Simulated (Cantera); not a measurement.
Standard-state values (1 bar) from the NASA 1993 polynomials, evaluated with Cantera. Values are per mole of reaction as written; species without (g) are pure solids or liquids, kept so even where they would boil at 1 bar.

6 LiOH → 2 O3(g) + 6 Li + 3 H2(g)

```tsv
T (K)	ΔH° (kJ)	ΔS° (J/K)	ΔG° (kJ)	log10 K
748	3073.0	638.1	2595.7	-181.26
848	3057.8	619.0	2532.9	-156.01
948	3042.8	602.3	2471.8	-136.19
1048	3028.1	587.5	2412.3	-120.23
1148	3013.4	574.2	2354.3	-107.12
1248	(withheld)	(withheld)	(withheld)	(withheld)
1348	(withheld)	(withheld)	(withheld)	(withheld)
1448	2971.1	541.4	2187.2	-78.90
1548	2957.8	532.5	2133.5	-71.99
1648	2945.2	524.6	2080.7	-65.95
1748	2933.3	517.6	2028.5	-60.62
```

Q: Complete the blanks.

A: 
- 1248, ΔH° (kJ): 2998.9
- 1248, ΔS° (J/K): 562.1
- 1248, ΔG° (kJ): 2297.5
- 1248, log10 K: -96.16
- 1348, ΔH° (kJ): 2984.8
- 1348, ΔS° (J/K): 551.2
- 1348, ΔG° (kJ): 2241.8
- 1348, log10 K: -86.87
